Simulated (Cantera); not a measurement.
A perfectly stirred reactor is fed with C2H6 : O2 : N2 = 0.012 : 0.003 : 1 (molar parts), at 0.560 bar; it is held at 1500 K, and followed from long to short residence time.

Model: GRI-Mech 3.0 (53 species, 325 reactions), integrated in Cantera. GRI-Mech 3.0 stops at C3 and has no aromatics, soot or wall deposition, so with more carbon than oxygen in the feed, carbon stays in small species such as C2H2 where larger ones or solid carbon would form.

x: mole fraction; the columns are a selection and need not sum to one.

| τ (s) | x C2H6 | x O2 | x C2H | x H2 | x CH2 | x NO | x H2O2 |
|---|---|---|---|---|---|---|---|
| 0.53 | 2.98e-5 | ___ | 1.30e-8 | 0.0178 | 3.88e-8 | 8.39e-9 | 5.41e-11 |
| 0.21 | 5.51e-5 | ___ | 1.86e-8 | 0.0177 | 7.88e-8 | 1.33e-8 | 1.02e-10 |
| 0.087 | 9.97e-5 | ___ | 2.55e-8 | 0.0176 | 1.53e-7 | 1.97e-8 | 1.87e-10 |
| 0.035 | 0.000189 | ___ | 3.36e-8 | 0.0172 | 2.91e-7 | 2.70e-8 | 3.61e-10 |
| 0.014 | 0.000374 | ___ | 4.14e-8 | 0.0164 | 5.19e-7 | 3.25e-8 | 7.22e-10 |
| 0.0057 | 0.000759 | ___ | 4.61e-8 | 0.0148 | 8.20e-7 | 3.28e-8 | 1.42e-9 |
| 0.0023 | 0.00160 | ___ | 4.38e-8 | 0.0123 | 1.10e-6 | 2.63e-8 | 2.59e-9 |
| 0.00094 | 0.00329 | ___ | 3.12e-8 | 0.00888 | 1.16e-6 | 1.54e-8 | 3.66e-9 |
| 0.00038 | 0.00609 | ___ | 1.35e-8 | 0.00511 | 9.68e-7 | 6.36e-9 | 3.28e-9 |
| 0.00015 | 0.00904 | ___ | 2.93e-9 | 0.00215 | 7.05e-7 | 2.09e-9 | 1.76e-9 |

Question: Fill in the missing entries.

Answer: 
- 0.53, x O2: 0.000110
- 0.21, x O2: 0.000182
- 0.087, x O2: 0.000291
- 0.035, x O2: 0.000467
- 0.014, x O2: 0.000735
- 0.0057, x O2: 0.00110
- 0.0023, x O2: 0.00158
- 0.00094, x O2: 0.00213
- 0.00038, x O2: 0.00261
- 0.00015, x O2: 0.00285
